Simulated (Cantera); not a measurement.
A perfectly stirred reactor is fed with C2H6 : O2 : N2 = 0.0031 : 0.014 : 1 (molar parts), equivalence ratio 0.78, at 7500 Torr; it is held at 1075 K, and followed from long to short residence time.

Cantera simulation using GRI-Mech 3.0 (53 species, 325 reactions); the numbers are that mechanism's predictions, not measurements.

**Question.** What does this change do: temperature 1075 to 1325 K?

**Answer.** 
```tsv
quantity	before	after
x(C2H6) at τ = 1.30 s	1.92e-5	4.27e-7
x(O2) at τ = 1.30 s	0.00378	0.00312
x(C2H2) at τ = 1.30 s	2.34e-6	1.18e-6
x(CH3) at τ = 1.30 s	4.94e-8	2.03e-8
x(H) at τ = 1.30 s	2.70e-8	7.18e-8
x(C2H6) at τ = 41.0 ms	0.000181	5.36e-6
x(O2) at τ = 41.0 ms	0.00691	0.00340
x(C2H2) at τ = 41.0 ms	1.31e-5	3.14e-6
x(CH3) at τ = 41.0 ms	3.47e-7	4.92e-7
x(H) at τ = 41.0 ms	1.95e-7	1.61e-6
```
